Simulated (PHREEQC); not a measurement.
PHREEQC input (ion-association model, phreeqc.dat):

```
SOLUTION 1
  temp 25
  units mol/kgw
  pH 7 charge
  Cl 0.0056
  N(-3) 0.001
  K 0.17
  Li 0.0046
END
```

Output:

```
Initial solution 1.

-----------------------------Solution composition------------------------------

	Elements           Molality       Moles

	Cl                5.600e-03   5.600e-03
	K                 1.700e-01   1.700e-01
	Li                4.600e-03   4.600e-03
	N(-3)             1.000e-03   1.000e-03

----------------------------Description of solution----------------------------

                                       pH  =  13.081      Charge balance
                                       pe  =   4.000
    Specific Conductance (µS/cm,  25°C)  = 37163
                        Density (g/cm³)  =   1.00567
                               Volume (L)  =   1.00407
                        Activity of water  =   0.994
                 Ionic strength (mol/kgw)  =   1.746e-01
                       Mass of water (kg)  =   1.000e+00
                 Total alkalinity (eq/kg)  =   1.700e-01
                       Temperature (°C)  =  25.00
                  Electrical balance (eq)  =  -5.346e-10
 Percent error, 100*(Cat-|An|)/(Cat+|An|)  =  -0.00
                               Iterations  =  10
                                  Total H  = 1.111844e+02
                                  Total O  = 5.567522e+01

----------------------------Distribution of species----------------------------

                                               Log       Log       Log    mole V
   Species          Molality    Activity  Molality  Activity     Gamma  cm³/mol

   OH-             1.690e-01   1.213e-01    -0.772    -0.916    -0.144     -3.55
   H+              1.033e-13   8.293e-14   -12.986   -13.081    -0.095      0.00
   H2O             5.551e+01   9.940e-01     1.744    -0.003     0.000     18.07
Cl            5.600e-03
   Cl-             5.600e-03   4.064e-03    -2.252    -2.391    -0.139     18.43
H(0)          9.354e-38
   H2              4.677e-38   4.869e-38   -37.330   -37.313     0.017     28.61
K             1.700e-01
   K+              1.700e-01   1.228e-01    -0.770    -0.911    -0.141      9.32
Li            4.600e-03
   Li+             4.600e-03   3.515e-03    -2.337    -2.454    -0.117     -1.05
N(-3)         1.000e-03
   NH3             9.998e-04   1.041e-03    -3.000    -2.983     0.017     24.42
   NH4+            2.183e-07   1.515e-07    -6.661    -6.820    -0.159     18.23
O(0)          3.338e-18
   O2              1.669e-18   1.737e-18   -17.778   -17.760     0.017     30.40

------------------------------Saturation indices-------------------------------

  Phase               SI** log IAP   log K(298 K,   1 atm)

  H2(g)           -34.21    -37.31   -3.10  H2
  H2O(g)           -1.51     -0.00    1.50  H2O
  NH3(g)           -4.78     -2.98    1.80  NH3
  O2(g)           -14.87    -17.76   -2.89  O2
  Sylvite          -4.20     -3.30    0.90  KCl

**For a gas, SI = log10(fugacity). Fugacity = pressure * phi / 1 atm.
  For ideal gases, phi = 1.
```

This is a speciation only: nothing precipitates in the calculation. Rows of some solids may be left out of the saturation table. The pe isn't typed and stays at its default of 4, so the indices of metals, sulfur and redox gases mean little.
